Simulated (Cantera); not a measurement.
Predominance diagram of Ti at 1052 °C against the partial pressures of O₂ and N₂ (log10, bar). Cantera with NASA thermochemical tables; ideal gases at 1 bar, condensed phases pure. Candidates: Ti(β), TiN(s), TiO(s), TiO₂(rutile), Ti₂O₃(s), Ti₃O₅(s), Ti₄O₇(s). Only these pure phases compete in this equilibrium. TiN, TiO: taken at fixed stoichiometry. Not in the tables: Magnéli phases beyond Ti₄O₇, Ti₂N.

Question: Which phase is stable at these pairs, and which metal-bearing vapour leads over it? (-5, -1.7); (-23, -2.5); (-15, -4.2); (-4, -6.7); (-9, -4.2); (-4, -5.8); (-14, -1.7)

Answer: 
| log p(O₂) | log p(N₂) | phase | chief vapour | log p (bar) |
|---|---|---|---|---|
| -5 | -1.7 | TiO₂(rutile) | TiO₂ | -14.8 |
| -23 | -2.5 | TiN(s) | TiO | -15.9 |
| -15 | -4.2 | TiO₂(rutile) | TiO₂ | -14.8 |
| -4 | -6.7 | TiO₂(rutile) | TiO₂ | -14.8 |
| -9 | -4.2 | TiO₂(rutile) | TiO₂ | -14.8 |
| -4 | -5.8 | TiO₂(rutile) | TiO₂ | -14.8 |
| -14 | -1.7 | TiO₂(rutile) | TiO₂ | -14.8 |
